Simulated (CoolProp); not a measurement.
The fluid at 293.15 K and 0.635 MPa flows at 9.4 m/s in a round tube of 25 mm bore and 1.5 µm roughness, fully developed (64/Re and Nu = 3.66 if laminar; Colebrook and Gnielinski if turbulent). The same conditions are run with several fluids, on thermodynamics alone (safety and materials aside).

Model: reference Helmholtz-energy equation of state of each fluid (n-decane: Lemmon 2006; p-xylene: Zhou 2012; R1234ze(E): Thol 2016; R123: Younglove 1994; R236FA: Pan 2012), in CoolProp.

```tsv
fluid	Reynolds number	Darcy friction factor	pressure drop (Pa/m)	heat-transfer coefficient (W/(m² K))	mass flow (kg/h)
n-decane	187000	0.0163	21100	[?]	[?]
p-xylene	313000	[?]	22800	9320	14300
R1234ze(E)	1380000	0.0124	25900	14000	[?]
R123	[?]	0.0132	34400	10800	24600
R236FA	1060000	[?]	31100	12800	[?]
```

Q: Complete the blanks.

A: 
- n-decane, heat-transfer coefficient (W/(m² K)): 7660
- n-decane, mass flow (kg/h): 12100
- p-xylene, Darcy friction factor: 0.0150
- R1234ze(E), mass flow (kg/h): 19600
- R123, Reynolds number: 779000
- R236FA, Darcy friction factor: 0.0127
- R236FA, mass flow (kg/h): 22900

Transport values come from each fluid's own correlations; those of R1234ze(E), R236FA are estimates that may be off by 10 % or more.
